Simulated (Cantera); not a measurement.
Source: NASA polynomial tables (part measured, part estimated), evaluated in Cantera. Values are per mole of reaction as written; species without (g) are pure solids or liquids, kept so even where they would boil at 1 bar.

3 NO(g) + Cr₂O₃ = 3 N(g) + 2 CrO₃(g), with ΔH° = 1693.5 kJ and ΔS° = 280.0 J/K at 300 K.

Q: How far is the shortcut ΔG° ≈ ΔH°(300 K) − T·ΔS°(300 K) from the full temperature-dependent value at 1175, 1200, 1225, 1250, 1275, 1300, 1325, 1350, 1375, 1400, 1425 K?

A: 
```json
[
 {"T (K)": "1175", "shortcut (kJ)": "1364.5", "full (kJ)": "1374.1", "difference (kJ)": "-9.7", "difference in log10 K": "0.43"},
 {"T (K)": "1200", "shortcut (kJ)": "1357.5", "full (kJ)": "1367.5", "difference (kJ)": "-10.1", "difference in log10 K": "0.44"},
 {"T (K)": "1225", "shortcut (kJ)": "1350.5", "full (kJ)": "1360.9", "difference (kJ)": "-10.4", "difference in log10 K": "0.45"},
 {"T (K)": "1250", "shortcut (kJ)": "1343.5", "full (kJ)": "1354.3", "difference (kJ)": "-10.8", "difference in log10 K": "0.45"},
 {"T (K)": "1275", "shortcut (kJ)": "1336.4", "full (kJ)": "1347.7", "difference (kJ)": "-11.3", "difference in log10 K": "0.46"},
 {"T (K)": "1300", "shortcut (kJ)": "1329.4", "full (kJ)": "1341.1", "difference (kJ)": "-11.7", "difference in log10 K": "0.47"},
 {"T (K)": "1325", "shortcut (kJ)": "1322.4", "full (kJ)": "1334.5", "difference (kJ)": "-12.1", "difference in log10 K": "0.48"},
 {"T (K)": "1350", "shortcut (kJ)": "1315.4", "full (kJ)": "1328.0", "difference (kJ)": "-12.5", "difference in log10 K": "0.48"},
 {"T (K)": "1375", "shortcut (kJ)": "1308.4", "full (kJ)": "1321.4", "difference (kJ)": "-13.0", "difference in log10 K": "0.49"},
 {"T (K)": "1400", "shortcut (kJ)": "1301.4", "full (kJ)": "1314.8", "difference (kJ)": "-13.4", "difference in log10 K": "0.50"},
 {"T (K)": "1425", "shortcut (kJ)": "1294.4", "full (kJ)": "1308.3", "difference (kJ)": "-13.8", "difference in log10 K": "0.51"}
]
```
The shortcut ignores the heat-capacity change of the reaction.
